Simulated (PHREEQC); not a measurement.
Consider water at 50 °C and 50 atm with 0.014 mol/kgw ZnSO4, 0.24 mol/kgw NaCl and 0.033 mol/kgw MnSO4. It is in equilibrium with CO2 at log p = -3.4 (atm). Otherwise closed; pH follows from the charge balance.

The numbers come from PHREEQC with the ion-association model, phreeqc.dat.

Q: Give the saturation index SI = log(IAP/K) of Rhodochrosite (MnCO3), Halite (NaCl), before anything precipitates. Which could form?

A: Rhodochrosite -1.77; Halite -3.19. All of them are undersaturated. (pH 5.45.)

Under pressure, the constants of complexes without a molar volume in the database are unreliable. Away from 25 °C the constants follow the database's enthalpies or fits; those with neither stay at their 25 °C values.
